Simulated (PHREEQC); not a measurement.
## Metal-bearing waste water: an equilibrium model

Dissolve 150 mmol/kgw FeCl3, 1.2 mmol/kgw CaCl2 and 91 mmol/kgw Na2SO4 at 25 °C. Closed to the air; pH follows from the charge balance.

Equilibrium calculation in PHREEQC: ion-association model, wateq4f.dat.

Give the saturation index SI = log(IAP/K) of Mirabilite (Na2SO4:10H2O), Gypsum (CaSO4:2H2O), Fe(OH)3(a) (Fe(OH)3), Halite (NaCl), before anything precipitates. Which could form?

Mirabilite -3.25; Gypsum -1.52; Fe(OH)3(a) -1.41; Halite -3.09. All of them are undersaturated. (pH 2.14.)
